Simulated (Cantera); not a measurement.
An adiabatic, constant-volume homogeneous reactor starts with 9.84 % CH₄, 0.305 % C₂H₆, 18.9 % O₂, 71.0 % N₂, equivalence ratio 1.1, at 1075 K and 1.48 atm.

Cantera simulation using GRI-Mech 3.0 (53 species, 325 reactions); the numbers are that mechanism's predictions, not measurements.

x: mole fraction; the columns are a selection and need not sum to one.

```tsv
t (s)	T (K)	P (bar)	x CH₄	x C₂H₆	x O₂	x CH₂O	x H₂O	x H₂O₂	x HO₂
3.00e-6	1075	1.50	0.0984	0.00305	0.189	<1e-12	<1e-12	<1e-12	2.73e-10
8.02e-6	1075	1.50	0.0984	0.00305	0.189	4.18e-12	4.66e-12	<1e-12	7.31e-10
2.14e-5	1075	1.50	0.0984	0.00305	0.189	3.01e-11	3.29e-11	5.51e-12	1.97e-9
5.73e-5	1075	1.50	0.0984	0.00305	0.189	2.15e-10	2.33e-10	3.94e-11	5.35e-9
0.000153	1075	1.50	0.0984	0.00305	0.189	1.54e-9	1.68e-9	2.84e-10	1.50e-8
0.000410	1075	1.50	0.0984	0.00305	0.189	1.10e-8	1.23e-8	2.04e-9	4.43e-8
0.00110	1075	1.50	0.0984	0.00305	0.189	8.08e-8	9.70e-8	1.46e-8	1.44e-7
0.00293	1075	1.50	0.0984	0.00305	0.189	(withheld)	(withheld)	(withheld)	(withheld)
0.00783	1075	1.50	0.0984	0.00305	0.189	1.07e-5	1.56e-5	5.01e-7	1.57e-6
0.0209	1076	1.50	0.0983	0.00303	0.189	(withheld)	(withheld)	(withheld)	(withheld)
0.0560	1085	1.51	0.0970	0.00294	0.188	0.000688	0.00138	6.30e-6	8.22e-6
0.150	2844	4.16	<1e-12	<1e-12	0.00943	1.72e-9	0.164	4.39e-7	5.60e-6
0.400	2844	4.16	<1e-12	<1e-12	0.00943	1.72e-9	0.164	4.39e-7	5.60e-6
```

Question: Some entries are withheld; supply them.

Answer: 
- 0.00293, x CH₂O: 7.11e-7
- 0.00293, x H₂O: 9.71e-7
- 0.00293, x H₂O₂: 9.74e-8
- 0.00293, x HO₂: 5.11e-7
- 0.0209, x CH₂O: 9.13e-5
- 0.0209, x H₂O: 0.000142
- 0.0209, x H₂O₂: 1.08e-6
- 0.0209, x HO₂: 2.53e-6
